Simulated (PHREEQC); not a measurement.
PHREEQC input (ion-association model, wateq4f.dat):

```
SOLUTION 1
  temp 20
  units mol/kgw
  pH 7 charge
  F 0.158
  N(-3) 0.092
  Si 0.0025
END
```

Output:

```
Initial solution 1.

-----------------------------Solution composition------------------------------

	Elements           Molality       Moles

	F                 1.580e-01   1.580e-01
	N(-3)             9.200e-02   9.200e-02
	Si                2.500e-03   2.500e-03

----------------------------Description of solution----------------------------

                                       pH  =   3.338      Charge balance
                                       pe  =   4.000
                        Activity of water  =   0.996
                 Ionic strength (mol/kgw)  =   9.505e-02
                       Mass of water (kg)  =   1.000e+00
                 Total alkalinity (eq/kg)  =  -6.600e-02
                       Temperature (°C)  =  20.00
                  Electrical balance (eq)  =   1.609e-14
 Percent error, 100*(Cat-|An|)/(Cat+|An|)  =   0.00
                               Iterations  =  11
                                  Total H  = 1.114364e+02
                                  Total O  = 5.550622e+01

----------------------------Distribution of species----------------------------

                                               Log       Log       Log    mole V
   Species          Molality    Activity  Molality  Activity     Gamma  cm³/mol

   H+              5.548e-04   4.597e-04    -3.256    -3.338    -0.082      0.00
   OH-             1.918e-11   1.471e-11   -10.717   -10.832    -0.115     (0)
   H2O             5.551e+01   9.962e-01     1.744    -0.002     0.000     18.05
F             1.580e-01
   F-              7.700e-02   5.906e-02    -1.113    -1.229    -0.115     (0)
   HF              3.644e-02   3.725e-02    -1.438    -1.429     0.010     (0)
   HF2-            1.055e-02   8.094e-03    -1.977    -2.092    -0.115     (0)
   H2F2            4.227e-03   4.320e-03    -2.374    -2.365     0.010     (0)
   SiF6-2          2.500e-03   9.628e-04    -2.602    -3.016    -0.414     (0)
H(0)          3.079e-18
   H2              1.539e-18   1.574e-18   -17.813   -17.803     0.010     (0)
N(-3)         9.200e-02
   NH4+            9.200e-02   7.228e-02    -1.036    -1.141    -0.105     (0)
   NH3             6.256e-08   6.256e-08    -7.204    -7.204     0.000     (0)
O(0)          0.000e+00
   O2              0.000e+00   0.000e+00   -58.428   -58.418     0.010     (0)
Si            2.500e-03
   SiF6-2          2.500e-03   9.628e-04    -2.602    -3.016    -0.414     (0)
   H4SiO4          2.026e-13   2.070e-13   -12.693   -12.684     0.010     (0)
   H3SiO4-         7.166e-20   5.549e-20   -19.145   -19.256    -0.111     (0)
   H2SiO4-2        1.487e-29   5.872e-30   -28.828   -29.231    -0.404     (0)

------------------------------Saturation indices-------------------------------

  Phase               SI** log IAP   log K(293 K,   1 atm)

  Chalcedony       -9.07    -12.68   -3.61  SiO2
  Cristobalite     -9.02    -12.68   -3.66  SiO2
  H2(g)           -14.68    -17.80   -3.13  H2
  H2O(g)           -1.64     -0.00    1.64  H2O
  NH3(g)           -9.08     -7.20    1.87  NH3
  O2(g)           -55.56    -58.42   -2.85  O2
  Quartz           -8.63    -12.68   -4.06  SiO2
  Silicagel        -9.61    -12.68   -3.07  SiO2
  SiO2(a)          -9.93    -12.68   -2.75  SiO2

**For a gas, SI = log10(fugacity). Fugacity = pressure * phi / 1 atm.
  For ideal gases, phi = 1.
```

This is a speciation only: nothing precipitates in the calculation. wateq4f.dat counts part of the HF as a dimer, H2F2, which phreeqc.dat doesn't know; its constant is uncertain. SiF6-2 is the database's only silicon fluoride. Rows of some solids may be left out of the saturation table. The pe isn't typed and stays at its default of 4, so the indices of metals, sulfur and redox gases mean little.
